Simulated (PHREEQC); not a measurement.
PHREEQC input (ion-association model, phreeqc.dat):

```
SOLUTION 1
  temp 25
  units mmol/kgw
  pH 7 charge
  S(6) 17.3
  Fe(2) 2.7
  Cl 0.94
  Zn 0.47
  F 17
  Na 46.2
END
```

Output (species under 1e-12 mol/kgw left out):

```
Initial solution 1.

-----------------------------Solution composition------------------------------

	Elements           Molality       Moles

	Cl                9.400e-04   9.400e-04
	F                 1.700e-02   1.700e-02
	Fe(2)             2.700e-03   2.700e-03
	Na                4.620e-02   4.620e-02
	S(6)              1.730e-02   1.730e-02
	Zn                4.700e-04   4.700e-04

----------------------------Description of solution----------------------------

                                       pH  =   6.833      Charge balance
                                       pe  =   4.000
    Specific Conductance (µS/cm,  25°C)  = 4682
                        Density (g/cm³)  =   1.00012
                               Volume (L)  =   1.00314
                        Activity of water  =   0.999
                 Ionic strength (mol/kgw)  =   6.547e-02
                       Mass of water (kg)  =   1.000e+00
                 Total alkalinity (eq/kg)  =   1.230e-17
                       Temperature (°C)  =  25.00
                  Electrical balance (eq)  =   5.574e-17
 Percent error, 100*(Cat-|An|)/(Cat+|An|)  =   0.00
                               Iterations  =   5
                                  Total H  = 1.110124e+02
                                  Total O  = 5.557542e+01

----------------------------Distribution of species----------------------------

                                               Log       Log       Log    mole V
   Species          Molality    Activity  Molality  Activity     Gamma  cm³/mol

   H+              1.741e-07   1.468e-07    -6.759    -6.833    -0.074      0.00
   OH-             8.687e-08   6.887e-08    -7.061    -7.162    -0.101     -3.83
   H2O             5.551e+01   9.986e-01     1.744    -0.001     0.000     18.07
Cl            9.400e-04
   Cl-             9.387e-04   7.476e-04    -3.027    -3.126    -0.099     18.28
   FeCl+           9.886e-07   7.964e-07    -6.005    -6.099    -0.094     (0)
   ZnCl+           2.809e-07   2.243e-07    -6.551    -6.649    -0.098    -13.98
   ZnOHCl          1.850e-08   1.878e-08    -7.733    -7.726     0.007     (0)
   ZnCl2           1.730e-10   1.756e-10    -9.762    -9.755     0.007    102.03
F             1.700e-02
   F-              1.658e-02   1.314e-02    -1.781    -1.881    -0.101     -1.10
   NaF             2.685e-04   2.726e-04    -3.571    -3.565     0.007      7.26
   FeF+            1.259e-04   1.014e-04    -3.900    -3.994    -0.094     (0)
   ZnF+            2.569e-05   2.070e-05    -4.590    -4.684    -0.094     (0)
   HF              2.849e-06   2.893e-06    -5.545    -5.539     0.007     12.50
   HF2-            1.811e-07   1.459e-07    -6.742    -6.836    -0.094     22.27
Fe(2)         2.700e-03
   Fe+2            1.716e-03   7.717e-04    -2.766    -3.113    -0.347    -21.57
   FeSO4           8.553e-04   8.682e-04    -3.068    -3.061     0.007     18.97
   FeF+            1.259e-04   1.014e-04    -3.900    -3.994    -0.094     (0)
   FeOH+           2.052e-06   1.661e-06    -5.688    -5.780    -0.092     (0)
   FeCl+           9.886e-07   7.964e-07    -6.005    -6.099    -0.094     (0)
   FeHSO4+         1.040e-09   8.376e-10    -8.983    -9.077    -0.094     (0)
   Fe(OH)2         9.472e-11   9.616e-11   -10.024   -10.017     0.007     (0)
Na            4.620e-02
   Na+             4.453e-02   3.604e-02    -1.351    -1.443    -0.092     -1.17
   NaSO4-          1.405e-03   1.143e-03    -2.852    -2.942    -0.090     15.75
   NaF             2.685e-04   2.726e-04    -3.571    -3.565     0.007      7.26
S(6)          1.730e-02
   SO4-2           1.484e-02   6.327e-03    -1.829    -2.199    -0.370     15.36
   NaSO4-          1.405e-03   1.143e-03    -2.852    -2.942    -0.090     15.75
   FeSO4           8.553e-04   8.682e-04    -3.068    -3.061     0.007     18.97
   ZnSO4           1.629e-04   1.653e-04    -3.788    -3.782     0.007     21.71
   Zn(SO4)2-2      2.019e-05   8.503e-06    -4.695    -5.070    -0.376    -11.81
   HSO4-           1.121e-07   9.028e-08    -6.951    -7.044    -0.094     40.48
   FeHSO4+         1.040e-09   8.376e-10    -8.983    -9.077    -0.094     (0)
Zn            4.700e-04
   Zn+2            2.599e-04   1.115e-04    -3.585    -3.953    -0.368    -24.79
   ZnSO4           1.629e-04   1.653e-04    -3.788    -3.782     0.007     21.71
   ZnF+            2.569e-05   2.070e-05    -4.590    -4.684    -0.094     (0)
   Zn(SO4)2-2      2.019e-05   8.503e-06    -4.695    -5.070    -0.376    -11.81
   ZnOH+           1.032e-06   8.317e-07    -5.986    -6.080    -0.094     (0)
   ZnCl+           2.809e-07   2.243e-07    -6.551    -6.649    -0.098    -13.98
   Zn(OH)2         6.400e-08   6.497e-08    -7.194    -7.187     0.007     (0)
   ZnOHCl          1.850e-08   1.878e-08    -7.733    -7.726     0.007     (0)
   ZnCl2           1.730e-10   1.756e-10    -9.762    -9.755     0.007    102.03
   Zn(OH)3-        1.735e-12   1.398e-12   -11.761   -11.854    -0.094     (0)

------------------------------Saturation indices-------------------------------

  Phase               SI** log IAP   log K(298 K,   1 atm)

  H2(g)           -21.72    -24.82   -3.10  H2
  H2O(g)           -1.50     -0.00    1.50  H2O
  Halite           -6.14     -4.57    1.57  NaCl
  Melanterite      -3.11     -5.32   -2.21  FeSO4:7H2O
  O2(g)           -39.86    -42.75   -2.89  O2
  Zn(OH)2(e)       -1.79      9.71   11.50  Zn(OH)2

**For a gas, SI = log10(fugacity). Fugacity = pressure * phi / 1 atm.
  For ideal gases, phi = 1.
```

This is a speciation only: nothing precipitates in the calculation. Complexes and solids missing from the database can't appear. Fluoro complexes past AlF4- and FeF3 are missing from the database. Rows of some solids may be left out of the saturation table. The pe isn't typed and stays at its default of 4, so the indices of metals, sulfur and redox gases mean little.
